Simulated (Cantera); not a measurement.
A Cantera script and what it prints.

```python
import numpy as np
import cantera as ct

gas_names = """
    C CCL CCL2 CCL3 CCL4 CH CHCL CHCL3 CH2 CH2CL2 CH3 CH3CL CH4 C2 C2CL2 C2CL4 C2CL6 C2H C2HCL
    C2H2,acetylene C2H2,vinylidene C2H3,vinyl C2H4 C2H5 C2H6 C3 C3H3,propargyl C3H4,allene C3H4,propyne
    C3H4,cyclo- C3H5,allyl C3H6,propylene C3H6,cyclo- C3H7,n-propyl C3H7,i-propyl C3H8 C4 C4H2
    C4H4,1,3-cyclo- C4H6,butadiene C4H6,2-butyne C4H6,cyclo- C4H8,1-butene C4H8,cis2-buten
    C4H8,tr2-butene C4H8,isobutene C4H8,cyclo- C4H9,n-butyl C4H9,i-butyl C4H9,s-butyl C4H9,t-butyl
    C4H10,isobutane C4H10,n-butane C5 C5H6,1,3cyclo- C5H8,cyclo- C5H10,1-pentene C5H10,cyclo-
    C5H11,pentyl C5H11,t-pentyl C5H12,n-pentane C5H12,i-pentane CH3C(CH3)2CH3 C6H2 C6H5,phenyl C6H6
    C6H10,cyclo- C6H12,1-hexene C6H12,cyclo- C6H13,n-hexyl C7H7,benzyl C7H8 C7H14,1-heptene
    C7H15,n-heptyl C7H16,n-heptane C8H8,styrene C8H10,ethylbenz C8H16,1-octene C8H17,n-octyl
    C8H18,isooctane C8H18,n-octane C9H19,n-nonyl C10H8,naphthale C10H21,n-decyl C12H9,o-bipheny
    C12H10,bipheny CL CL2 H HCL H2
""".split()
cond_names = """
    C(gr) C6H6(L) C7H8(L) C8H18(L),n-octa
""".split()


def load(file, names, dense=False):
    # The tables refer to 1 bar. Condensed volumes are neglected.
    table = {s.name: s for s in ct.Species.list_from_file(file)}
    out = []
    for n in names:
        d = dict(table[n].input_data)
        d["thermo"] = dict(d["thermo"], **{"reference-pressure": 1e5})
        if dense:
            d["equation-of-state"] = {"model": "constant-volume", "density": "1e6 g/cm^3"}
        out.append(ct.Species.from_dict(d))
    return out


gas = ct.Solution(thermo="ideal-gas", species=load("nasa_gas.yaml", gas_names))
cond = {s.name: ct.Solution(thermo="fixed-stoichiometry", species=[s], name=s.name)
        for s in load("nasa_condensed.yaml", cond_names, dense=True)}
atoms = {
    'CH3Cl': {'C': 1, 'H': 3, 'CL': 1},
}
top_T = {'C(gr)': 4500}  # K; cautious upper limits of use, not melting points


def equilibrate(T, P, feed):
    n = {}
    for name, mol in feed.items():
        for a, k in atoms[name].items():
            n[a] = n.get(a, 0.0) + k * mol
    gas.TPX = T, P, n
    mass = sum(n.values()) * gas.mean_molecular_weight
    gas.equilibrate("TP")
    valid = [c for c in cond.values() if c.min_temp <= T <= top_T.get(c.name, c.max_temp)]
    mix = ct.Mixture([(gas, mass / gas.mean_molecular_weight)] + [(c, 0.0) for c in valid])
    mix.T, mix.P = T, P
    mix.equilibrate("TP", solver="vcs", rtol=1e-11, max_steps=5000)
    return mix


results = []
feed = {'CH3Cl': 1}  # mol
P = 13332.2  # Pa
for T in [1573, 1673, 1773, 1873, 1973, 2073, 2173, 2273, 2373, 2473]:
    mix = equilibrate(T, P, feed)
    results.append((T, P, feed, dict(zip(mix.species_names, mix.species_moles))))

top = {s: max(r[3][s] / sum(r[3][g] for g in gas_names) for r in results) for s in gas_names}
cols = sorted((s for s in top if top[s] > 0.001), key=lambda s: -top[s])[:9]
seen = [c for c in cond_names if any(r[3].get(c, 0) > 1e-12 for r in results)]
print("log10 of partial pressures in bar; condensed amounts in mol")
print(f"{'T/K':>10s}" + "".join(f"{s[:9]:>10s}" for s in cols + seen))
for T, P, feed, n in results:
    ng = sum(n[g] for g in gas_names)
    print(f"{T:10.4g}" + "".join(f"{np.log10(max(n[s] / ng * P / 1e5, 1e-99)):10.3f}" for s in cols)
          + "".join(f"{n.get(c, 0):10.4g}" for c in seen))
```

It prints:

```
log10 of partial pressures in bar; condensed amounts in mol
       T/K       HCL        H2         H        CL C2H2,acet     C(gr)
      1573    -1.176    -1.176    -4.979    -5.079    -5.861    0.9998
      1673    -1.176    -1.176    -4.532    -4.639    -5.421    0.9998
      1773    -1.177    -1.176    -4.134    -4.249    -5.030    0.9997
      1873    -1.177    -1.177    -3.779    -3.900    -4.683    0.9993
      1973    -1.179    -1.178    -3.459    -3.586    -4.371    0.9987
      2073    -1.181    -1.179    -3.170    -3.304    -4.091    0.9975
      2173    -1.186    -1.182    -2.907    -3.048    -3.838    0.9955
      2273    -1.192    -1.186    -2.669    -2.817    -3.609    0.9924
      2373    -1.203    -1.192    -2.451    -2.607    -3.403    0.9876
      2473    -1.218    -1.202    -2.253    -2.419    -3.218    0.9806
```

Equilibrium computed with Cantera from the NASA thermochemical tables; the gas is ideal and each condensed phase is pure.
